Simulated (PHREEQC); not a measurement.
PHREEQC input (ion-association model, phreeqc.dat):

```
SOLUTION 1
  temp 25
  units mol/kgw
  pH 7 charge
  S(-2) 0.0021
  Cl 0.22
  Zn 0.11
END
```

Output (species under 1e-10 mol/kgw left out):

```
Initial solution 1.

-----------------------------Solution composition------------------------------

	Elements           Molality       Moles

	Cl                2.200e-01   2.200e-01
	S(-2)             2.100e-03   2.100e-03
	Zn                1.100e-01   1.100e-01

----------------------------Description of solution----------------------------

                                       pH  =   2.804      Charge balance
                                       pe  =   4.000
    Specific Conductance (µS/cm,  25°C)  = 18068
                        Density (g/cm³)  =   1.01063
                               Volume (L)  =   1.00439
                        Activity of water  =   0.995
                 Ionic strength (mol/kgw)  =   2.977e-01
                       Mass of water (kg)  =   1.000e+00
                 Total alkalinity (eq/kg)  =  -7.880e-18
                       Temperature (°C)  =  25.00
                  Electrical balance (eq)  =   3.135e-17
 Percent error, 100*(Cat-|An|)/(Cat+|An|)  =   0.00
                               Iterations  =  11
                                  Total H  = 1.110166e+02
                                  Total O  = 5.550622e+01

----------------------------Distribution of species----------------------------

                                               Log       Log       Log    mole V
   Species          Molality    Activity  Molality  Activity     Gamma  cm³/mol

   H+              2.009e-03   1.572e-03    -2.697    -2.804    -0.106      0.00
   H2O             5.551e+01   9.946e-01     1.744    -0.002     0.000     18.07
Cl            2.200e-01
   Cl-             2.031e-01   1.394e-01    -0.692    -0.856    -0.164     18.55
   ZnCl+           1.327e-02   9.138e-03    -1.877    -2.039    -0.162    -14.68
   ZnCl2           1.245e-03   1.334e-03    -2.905    -2.875     0.030    102.03
   ZnCl3-          3.029e-04   2.086e-04    -3.519    -3.681    -0.162     15.16
   ZnCl4-2         5.629e-05   1.457e-05    -4.250    -4.837    -0.587    148.06
   ZnOHCl          6.642e-08   7.113e-08    -7.178    -7.148     0.030     (0)
S(-2)         2.100e-03
   Zn(HS)2         1.004e-03   1.076e-03    -2.998    -2.968     0.030     (0)
   H2S             9.138e-05   9.786e-05    -4.039    -4.009     0.030     37.16
   HS-             1.056e-08   7.120e-09    -7.976    -8.148    -0.171     21.09
   Zn(HS)3-        1.509e-10   1.107e-10    -9.821    -9.956    -0.134     (0)
Zn            1.100e-01
   Zn+2            9.412e-02   2.436e-02    -1.026    -1.613    -0.587    -24.37
   ZnCl+           1.327e-02   9.138e-03    -1.877    -2.039    -0.162    -14.68
   ZnCl2           1.245e-03   1.334e-03    -2.905    -2.875     0.030    102.03
   Zn(HS)2         1.004e-03   1.076e-03    -2.998    -2.968     0.030     (0)
   ZnCl3-          3.029e-04   2.086e-04    -3.519    -3.681    -0.162     15.16
   ZnCl4-2         5.629e-05   1.457e-05    -4.250    -4.837    -0.587    148.06
   ZnOHCl          6.642e-08   7.113e-08    -7.178    -7.148     0.030     (0)
   ZnOH+           2.303e-08   1.690e-08    -7.638    -7.772    -0.134     (0)
   Zn(HS)3-        1.509e-10   1.107e-10    -9.821    -9.956    -0.134     (0)

------------------------------Saturation indices-------------------------------

  Phase               SI** log IAP   log K(298 K,   1 atm)

  H2(g)           -13.66    -16.76   -3.10  H2
  H2O(g)           -1.51     -0.00    1.50  H2O
  H2S(g)           -2.96    -10.95   -7.99  H2S
  O2(g)           -55.98    -58.87   -2.89  O2
  Sphalerite        4.66     -6.96  -11.62  ZnS
  Sulfur            4.72      9.60    4.88  S
  Zn(OH)2(e)       -7.51      3.99   11.50  Zn(OH)2

**For a gas, SI = log10(fugacity). Fugacity = pressure * phi / 1 atm.
  For ideal gases, phi = 1.
```

This is a speciation only: nothing precipitates in the calculation. Examples of supersaturated solids here: Sphalerite (slow to form). Others may be too. Species that the database lacks are ignored. Rows of some solids may be left out of the saturation table. The pe isn't typed and stays at its default of 4, so the indices of metals, sulfur and redox gases mean little. The printed conductance leaves out ions that have no diffusion coefficient in the database.
